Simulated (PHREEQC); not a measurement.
0.057 g of hydrous ferric oxide (600 m²/g; 0.2 weak and 0.005 strong sites per Fe, Dzombak-Morel constants, diffuse double layer) in 1 kg of water with 0.05 mol/kgw of an inert sodium salt, at 25 °C; the pH is set by adding NaOH or the inert anion's acid. Oxygen is held at 0.21 atm. CO2 from the air is kept out. No solid was allowed to form.

Base run: PHREEQC, ion-association model, wateq4f.dat. Each further column changes one thing. The table gives surface charge σ (C/m²).

| pH | base | background salt from 0.05 to 0.005 mol/kgw | oxide from 0.057 to 0.29 g/kgw | 4.2e-05 mol/kgw CdCl2 added |
|---|---|---|---|---|
| 4 | 0.294 | 0.182 | 0.294 | 0.294 |
| 4.67 | 0.218 | 0.116 | 0.219 | 0.218 |
| 5.33 | 0.146 | 0.069 | 0.146 | 0.146 |
| 6 | 0.089 | 0.038 | 0.089 | 0.090 |
| 6.67 | 0.049 | 0.019 | 0.049 | 0.051 |
| 7.33 | 0.022 | 0.008 | 0.022 | 0.027 |
| 8.67 | -0.015 | -0.005 | -0.015 | 0.004 |
| 9.33 | -0.039 | -0.014 | -0.039 | -0.011 |
| 10 | -0.074 | -0.030 | -0.074 | -0.032 |
| 10.67 | -0.126 | -0.059 | -0.126 | -0.060 |
| 11.33 | -0.195 | -0.111 | -0.196 | -0.092 |
| 12 | -0.281 | -0.215 | -0.281 | -0.122 |

 In at least one series the solution becomes supersaturated in solids that the run did not let form, among them Cd(OH)2.
